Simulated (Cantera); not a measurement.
Source: NASA polynomial tables (part measured, part estimated), evaluated in Cantera. Values are per mole of reaction as written; species without (g) are pure solids or liquids, kept so even where they would boil at 1 bar.

N2O(g) + 3 MgO ⇌ 3 Mg(g) + 2 NO2(g)

```json
[
 {"T (K)": "2550", "ΔH° (kJ)": "2134.5", "ΔS° (J/K)": "543.5", "ΔG° (kJ)": "748.6", "log10 K": "-15.33"},
 {"T (K)": "2575", "ΔH° (kJ)": "2133.1", "ΔS° (J/K)": "542.9", "ΔG° (kJ)": "735.0", "log10 K": "-14.91"},
 {"T (K)": "2600", "ΔH° (kJ)": "2131.8", "ΔS° (J/K)": "542.4", "ΔG° (kJ)": "721.5", "log10 K": "-14.49"},
 {"T (K)": "2625", "ΔH° (kJ)": "…", "ΔS° (J/K)": "…", "ΔG° (kJ)": "…", "log10 K": "…"},
 {"T (K)": "2650", "ΔH° (kJ)": "2129.1", "ΔS° (J/K)": "541.4", "ΔG° (kJ)": "694.4", "log10 K": "-13.69"},
 {"T (K)": "2675", "ΔH° (kJ)": "2127.7", "ΔS° (J/K)": "540.9", "ΔG° (kJ)": "680.9", "log10 K": "-13.29"},
 {"T (K)": "2700", "ΔH° (kJ)": "2126.4", "ΔS° (J/K)": "540.4", "ΔG° (kJ)": "667.3", "log10 K": "-12.91"},
 {"T (K)": "2725", "ΔH° (kJ)": "…", "ΔS° (J/K)": "…", "ΔG° (kJ)": "…", "log10 K": "…"},
 {"T (K)": "2750", "ΔH° (kJ)": "2123.7", "ΔS° (J/K)": "539.4", "ΔG° (kJ)": "640.3", "log10 K": "-12.16"},
 {"T (K)": "2775", "ΔH° (kJ)": "…", "ΔS° (J/K)": "…", "ΔG° (kJ)": "…", "log10 K": "…"},
 {"T (K)": "2800", "ΔH° (kJ)": "2120.9", "ΔS° (J/K)": "538.4", "ΔG° (kJ)": "613.4", "log10 K": "-11.44"}
]
```

**Question.** What belongs in the gaps?

**Answer.** 
- 2625, ΔH° (kJ): 2130.4
- 2625, ΔS° (J/K): 541.9
- 2625, ΔG° (kJ): 707.9
- 2625, log10 K: -14.09
- 2725, ΔH° (kJ): 2125.0
- 2725, ΔS° (J/K): 539.9
- 2725, ΔG° (kJ): 653.8
- 2725, log10 K: -12.53
- 2775, ΔH° (kJ): 2122.3
- 2775, ΔS° (J/K): 538.9
- 2775, ΔG° (kJ): 626.9
- 2775, log10 K: -11.80
